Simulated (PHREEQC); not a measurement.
Part of a PHREEQC output (ion-association model, wateq4f.dat) (species under 1e-09 mol/kgw left out):

```
Initial solution 1.

-----------------------------Solution composition------------------------------

	Elements           Molality       Moles

	Cl                3.100e-05   3.100e-05
	F                 2.000e-02   2.000e-02
	Na                3.131e-03   3.131e-03

----------------------------Description of solution----------------------------

                                       pH  =   2.704      Charge balance
                                       pe  =   4.000
                        Activity of water  =   1.000
                 Ionic strength (mol/kgw)  =   5.243e-03
                       Mass of water (kg)  =   1.000e+00
                 Total alkalinity (eq/kg)  =  -1.690e-02
                       Temperature (°C)  =  25.00
                  Electrical balance (eq)  =   7.267e-12
 Percent error, 100*(Cat-|An|)/(Cat+|An|)  =   0.00
                               Iterations  =   7
                                  Total H  = 1.110293e+02
                                  Total O  = 5.550622e+01

----------------------------Distribution of species----------------------------

                                               Log       Log       Log    mole V
   Species          Molality    Activity  Molality  Activity     Gamma  cm³/mol

   H+              2.120e-03   1.977e-03    -2.674    -2.704    -0.030      0.00
   H2O             5.551e+01   9.996e-01     1.744    -0.000     0.000     18.07
Cl            3.100e-05
   Cl-             3.100e-05   2.866e-05    -4.509    -4.543    -0.034     (0)
F             2.000e-02
   HF              1.356e-02   1.358e-02    -1.868    -1.867     0.001     (0)
   F-              4.954e-03   4.580e-03    -2.305    -2.339    -0.034     (0)
   H2F2            4.799e-04   4.805e-04    -3.319    -3.318     0.001     (0)
   HF2-            2.581e-04   2.386e-04    -3.588    -3.622    -0.034     (0)
   NaF             7.615e-06   7.624e-06    -5.118    -5.118     0.001     (0)
Na            3.131e-03
   Na+             3.123e-03   2.893e-03    -2.505    -2.539    -0.033     (0)
   NaF             7.615e-06   7.624e-06    -5.118    -5.118     0.001     (0)

------------------------------Saturation indices-------------------------------

  Phase               SI** log IAP   log K(298 K,   1 atm)

  H2(g)           -13.41    -16.56   -3.15  H2
  H2O(g)           -1.51     -0.00    1.51  H2O
  Halite           -8.66     -7.08    1.58  NaCl
  O2(g)           -56.37    -59.26   -2.89  O2

**For a gas, SI = log10(fugacity). Fugacity = pressure * phi / 1 atm.
  For ideal gases, phi = 1.
```

Task: What share of the F does its main species hold, and what mean charge does dissolved F carry?

Result: HF holds 68 % of the F; over all its species the charge per F is -0.26.

No solid was allowed to form. Complexes and solids missing from the database can't appear. Rows of some solids may be left out of the saturation table. The pe isn't typed and stays at its default of 4, so the indices of metals, sulfur and redox gases mean little.
